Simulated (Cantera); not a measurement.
A Cantera script and what it prints.

```python
import numpy as np
import cantera as ct

gas_names = """
    NO N2O B2O3 O
""".split()
cond_names = """
    B(b) B(L) BN(s)
""".split()


def load(file, names, dense=False):
    # The tables refer to 1 bar. Condensed volumes are neglected.
    table = {s.name: s for s in ct.Species.list_from_file(file)}
    out = []
    for n in names:
        d = dict(table[n].input_data)
        d["thermo"] = dict(d["thermo"], **{"reference-pressure": 1e5})
        if dense:
            d["equation-of-state"] = {"model": "constant-volume", "density": "1e6 g/cm^3"}
        out.append(ct.Species.from_dict(d))
    return out


species = {s.name: s for s in load("nasa_gas.yaml", gas_names) + load("nasa_condensed.yaml", cond_names)}
# Each term lists the table entries of one substance; the one whose range holds T is used.
reactions = {
    '6 NO(g) + 2 B = 3 N2O(g) + B2O3(g)':
        [(-6, ['NO']), (-2, ['B(b)', 'B(L)']), (3, ['N2O']), (1, ['B2O3'])],
    'O(g) + 2 BN = N2O(g) + 2 B':
        [(-1, ['O']), (-2, ['BN(s)']), (1, ['N2O']), (2, ['B(b)', 'B(L)'])],
}


def pick(names, T):
    return next(species[n] for n in names if species[n].thermo.min_temp <= T <= species[n].thermo.max_temp)


results = []
for label, terms in reactions.items():
    print(label)
    print("     T/K   dH/kJ  dS/(J/K)   dG/kJ   log10 K")
    for T in [300, 1575, 1725, 1875, 2025, 2175, 2325]:
        used = [(nu, pick(names, T)) for nu, names in terms]
        dH = sum(nu * s.thermo.h(T) for nu, s in used) / 1e6
        dS = sum(nu * s.thermo.s(T) for nu, s in used) / 1e3
        dG = dH - T * dS / 1e3
        logK = -dG * 1e6 / (ct.gas_constant * T * np.log(10))
        results.append((label, T, dH, dS, dG, logK, [s.name for _, s in used]))
        print(f"{T:8g} {dH:8.1f} {dS:8.1f} {dG:8.1f} {logK:8.2f}")
```

It prints:

```
6 NO(g) + 2 B = 3 N2O(g) + B2O3(g)
     T/K   dH/kJ  dS/(J/K)   dG/kJ   log10 K
     300  -1138.8   -332.4  -1039.1   180.92
    1575  -1133.7   -331.2   -612.1    20.30
    1725  -1132.3   -330.3   -562.5    17.03
    1875  -1130.9   -329.6   -513.0    14.29
    2025  -1129.6   -328.9   -463.6    11.96
    2175  -1128.3   -328.2   -414.4     9.95
    2325  -1127.0   -327.7   -365.2     8.20
O(g) + 2 BN = N2O(g) + 2 B
     T/K   dH/kJ  dS/(J/K)   dG/kJ   log10 K
     300    334.3     41.0    321.9   -56.05
    1575    330.7     37.5    271.5    -9.00
    1725    330.3     37.3    265.9    -8.05
    1875    330.0     37.2    260.3    -7.25
    2025    330.0     37.2    254.7    -6.57
    2175    330.1     37.2    249.2    -5.98
    2325    330.5     37.4    243.6    -5.47
```

Source: NASA polynomial tables (part measured, part estimated), evaluated in Cantera. Condensed species are held in their standard states even where they would react or evaporate.
